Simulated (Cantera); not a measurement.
A freely propagating, adiabatic, planar premixed flame of C₂H₄ : O₂ : N₂ = 1 : 2.14 : 8.06 (molar parts), unburnt at 575 K and 0.132 atm; multicomponent transport, grid criteria slope 0.08 and curve 0.16, no radiation.

Computed with Cantera and GRI-Mech 3.0 (53 species, 325 reactions). GRI-Mech 3.0 was tuned for natural gas; its chemistry of ethylene as a main component is partial and can be far from experiment. Burning velocities carry a grid error of a few per cent, more on coarse grids.

x: mole fraction of selected species; z is measured from the peak of heat release.

```csv
z (mm),T (K),u (m/s),x C₂H₄,x O₂,x CO₂,x N₂O,x CH₂O,x CH₂
-4.96,575,2.77,0.0893,0.191,<1e-8,<1e-8,1.33e-8,<1e-8
-3.31,575,2.77,0.0892,0.191,4.41e-8,<1e-8,3.91e-7,<1e-8
-2.48,576,2.78,0.0890,0.190,4.81e-7,<1e-8,3.65e-6,<1e-8
-1.65,585,2.84,0.0884,0.189,1.33e-5,<1e-8,6.50e-5,<1e-8
-0.827,816,4.04,0.0779,0.167,0.00104,<1e-8,0.00143,2.90e-6
-0.413,1215,6.18,0.0532,0.127,0.00449,<1e-8,0.00212,2.46e-5
0,1637,8.56,0.0209,0.0795,0.0106,<1e-8,0.00109,0.000113
0.413,1939,10.3,[?],[?],[?],<1e-8,[?],[?]
0.827,2097,11.2,0.000325,0.0225,0.0264,<1e-8,0.000132,0.000118
1.65,2169,11.6,6.02e-7,0.00805,0.0404,<1e-8,5.61e-6,5.20e-6
3.31,2184,11.6,<1e-8,0.00425,0.0524,<1e-8,<1e-8,<1e-8
6.61,2192,11.6,<1e-8,0.00374,0.0559,<1e-8,<1e-8,<1e-8
13.2,2200,11.7,<1e-8,0.00357,0.0563,<1e-8,<1e-8,<1e-8
```

Complete the blanks.


- 0.413, x C₂H₄: 0.00382
- 0.413, x O₂: 0.0434
- 0.413, x CO₂: 0.0182
- 0.413, x CH₂O: 0.000375
- 0.413, x CH₂: 0.000199
